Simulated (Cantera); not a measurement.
A perfectly stirred reactor is fed with C2H4 : O2 : N2 = 0.022 : 0.009 : 1 (molar parts), equivalence ratio 7.3, at 100000 Pa; it is held at 1173 K, and followed from long to short residence time.

Detailed kinetics in Cantera: GRI-Mech 3.0 (53 species, 325 reactions). GRI-Mech 3.0 was tuned for natural gas; its chemistry of ethylene as a main component is partial and can be far from experiment. GRI-Mech 3.0 stops at C3 and has no aromatics, soot or wall deposition, so with more carbon than oxygen in the feed, carbon stays in small species such as C2H2 where larger ones or solid carbon would form.

Q: What does this change do: pressure from 100000 Pa to 1000000 Pa?

A: 
| quantity | before | after |
|---|---|---|
| x(C2H4) at τ = 0.860 s | 0.00558 | 0.00793 |
| x(O2) at τ = 0.860 s | 0.000309 | 9.53e-5 |
| x(C2H) at τ = 0.860 s | 9.63e-11 | 7.10e-12 |
| x(C2H6) at τ = 0.860 s | 8.22e-5 | 0.000198 |
| x(NO) at τ = 0.860 s | 1.51e-10 | 1.25e-11 |
| x(C2H4) at τ = 15.0 ms | 0.0129 | 0.0120 |
| x(O2) at τ = 15.0 ms | 0.00201 | 0.000828 |
| x(C2H) at τ = 15.0 ms | 7.13e-10 | 6.38e-11 |
| x(C2H6) at τ = 15.0 ms | 0.000311 | 0.000374 |
| x(NO) at τ = 15.0 ms | 1.04e-9 | 6.68e-11 |

Q: What does this change do: temperature 1173 to 1300 K?

A: 
```
quantity                  before     after
----------------------  --------  --------
x(C2H4) at τ = 0.860 s   0.00558   0.00165
x(O2) at τ = 0.860 s    0.000309  0.000305
x(C2H) at τ = 0.860 s   9.63e-11   1.03e-9
x(C2H6) at τ = 0.860 s   8.22e-5   1.85e-5
x(NO) at τ = 0.860 s    1.51e-10   1.23e-9
x(C2H4) at τ = 15.0 ms    0.0129   0.00716
x(O2) at τ = 15.0 ms     0.00201   0.00148
x(C2H) at τ = 15.0 ms   7.13e-10   6.42e-9
x(C2H6) at τ = 15.0 ms  0.000311  0.000108
x(NO) at τ = 15.0 ms     1.04e-9   8.59e-9
```
